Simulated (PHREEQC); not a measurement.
PHREEQC input (ion-association model, wateq4f.dat):

```
SOLUTION 1
  temp 25
  units mol/kgw
  pH 7 charge
  N(5) 0.108
  Cu(2) 0.054
  Cl 0.035
  S(6) 0.0017
  Na 0.0034
END
```

Output (species under 1e-12 mol/kgw left out):

```
Initial solution 1.

-----------------------------Solution composition------------------------------

	Elements           Molality       Moles

	Cl                3.500e-02   3.500e-02
	Cu(2)             5.400e-02   5.400e-02
	N(5)              1.080e-01   1.080e-01
	Na                3.400e-03   3.400e-03
	S(6)              1.700e-03   1.700e-03

----------------------------Description of solution----------------------------

                                       pH  =   1.561      Charge balance
                                       pe  =   4.000
                        Activity of water  =   0.996
                 Ionic strength (mol/kgw)  =   1.956e-01
                       Mass of water (kg)  =   1.000e+00
                 Total alkalinity (eq/kg)  =  -3.500e-02
                       Temperature (°C)  =  25.00
                  Electrical balance (eq)  =   4.020e-16
 Percent error, 100*(Cat-|An|)/(Cat+|An|)  =   0.00
                               Iterations  =   9
                                  Total H  = 1.110474e+02
                                  Total O  = 5.583702e+01

----------------------------Distribution of species----------------------------

                                               Log       Log       Log    mole V
   Species          Molality    Activity  Molality  Activity     Gamma  cm³/mol

   H+              3.440e-02   2.747e-02    -1.463    -1.561    -0.098      0.00
   H2O             5.551e+01   9.960e-01     1.744    -0.002     0.000     18.07
Cl            3.500e-02
   Cl-             3.345e-02   2.386e-02    -1.476    -1.622    -0.147     (0)
   CuCl+           1.526e-03   1.099e-03    -2.816    -2.959    -0.143     (0)
   CuCl2           1.346e-05   1.408e-05    -4.871    -4.851     0.020     (0)
   CuCl3-          1.656e-09   1.193e-09    -8.781    -8.924    -0.143     (0)
Cu(2)         5.400e-02
   Cu+2            5.191e-02   1.711e-02    -1.285    -1.767    -0.482     (0)
   CuCl+           1.526e-03   1.099e-03    -2.816    -2.959    -0.143     (0)
   CuSO4           5.456e-04   5.707e-04    -3.263    -3.244     0.020     (0)
   CuCl2           1.346e-05   1.408e-05    -4.871    -4.851     0.020     (0)
   CuOH+           8.616e-09   6.204e-09    -8.065    -8.207    -0.143     (0)
   CuCl3-          1.656e-09   1.193e-09    -8.781    -8.924    -0.143     (0)
   Cu2(OH)2+2      5.398e-11   1.684e-11   -10.268   -10.774    -0.506     (0)
N(5)          1.080e-01
   NO3-            1.080e-01   7.522e-02    -0.967    -1.124    -0.157     (0)
Na            3.400e-03
   Na+             3.397e-03   2.530e-03    -2.469    -2.597    -0.128     (0)
   NaSO4-          2.772e-06   2.072e-06    -5.557    -5.684    -0.126     (0)
S(6)          1.700e-03
   HSO4-           5.974e-04   4.364e-04    -3.224    -3.360    -0.136     (0)
   SO4-2           5.542e-04   1.634e-04    -3.256    -3.787    -0.530     (0)
   CuSO4           5.456e-04   5.707e-04    -3.263    -3.244     0.020     (0)
   NaSO4-          2.772e-06   2.072e-06    -5.557    -5.684    -0.126     (0)

------------------------------Saturation indices-------------------------------

  Phase               SI** log IAP   log K(298 K,   1 atm)

  Antlerite       -11.14     -2.85    8.29  Cu3(OH)4SO4
  Atacamite        -7.82     -0.48    7.34  Cu2(OH)3Cl
  Brochantite     -16.84     -1.50   15.34  Cu4(OH)6SO4
  Chalcanthite     -2.92     -5.56   -2.64  CuSO4:5H2O
  Cu(OH)2          -7.29      1.35    8.64  Cu(OH)2
  Cu2(OH)3NO3      -9.22      0.02    9.24  Cu2(OH)3NO3
  CuOCuSO4        -15.73     -4.20   11.53  CuO:CuSO4
  CuSO4            -8.56     -5.55    3.01  CuSO4
  H2(g)           -11.12    -14.27   -3.15  H2
  H2O(g)           -1.51     -0.00    1.51  H2O
  Halite           -5.80     -4.22    1.58  NaCl
  Langite         -18.29     -1.50   16.79  Cu4(OH)6SO4:H2O
  Melanothallite   -8.74     -5.01    3.73  CuCl2
  Mirabilite       -7.88     -9.00   -1.11  Na2SO4:10H2O
  O2(g)           -60.95    -63.84   -2.89  O2
  Tenorite         -6.27      1.35    7.62  CuO
  Thenardite       -8.80     -8.98   -0.18  Na2SO4

**For a gas, SI = log10(fugacity). Fugacity = pressure * phi / 1 atm.
  For ideal gases, phi = 1.
```

This is a speciation only: nothing precipitates in the calculation. Rows of some solids may be left out of the saturation table. The pe isn't typed and stays at its default of 4, so the indices of metals, sulfur and redox gases mean little.
